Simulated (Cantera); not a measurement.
Input: 1 mol Si3N4, 5 mol N2, a varied amount of C, equilibrated at 60.0 Torr.

These are equilibrium values from Cantera (NASA tables, ideal gas, pure condensed phases), not measurements of a reactor. Candidate condensed phases: C, Si, SiC, Si3N4; 20 gas species. Mutual solubility and eutectic melting of coexisting phases are not modelled. Equilibrium is a limit: real reactors are often held back by kinetics, nucleation or transport.

Stable condensed phases, one row left out:

```
T in K \ n(C) in mol
         0.0056  0.014  0.023  0.031   0.04  0.049  0.057  0.066  0.075  0.083  0.092
   2525       A      A      A      A      A      A      A      A      A      A      A
   2425       A      A      A      A      B      B      B      B      B      B      B
   2325       A      B      B      B      B      B      B      B      B      B      B
   2125       B      B      B      B      B      B      B      B      B      B      B
   2025       B      B      B      B      B      B      B      B      B      B      B
   1925       C      C      C      C      C      C      C      C      C      C      C
   1825       C      C      C      C      C      C      C      C      C      C      C
   1725       C      C      C      C      C      C      C      C      C      C      C
   1625       C      C      C      C      C      C      C      C      C      C      C
```

A: Si; B: Si + SiC; C: SiC + Si3N4.

Q: Give the row for 2225 K.

A: 0.0056: Si + SiC; 0.014: Si + SiC; 0.023: Si + SiC; 0.031: Si + SiC; 0.04: Si + SiC; 0.049: Si + SiC; 0.057: Si + SiC; 0.066: Si + SiC; 0.075: Si + SiC; 0.083: Si + SiC; 0.092: Si + SiC.
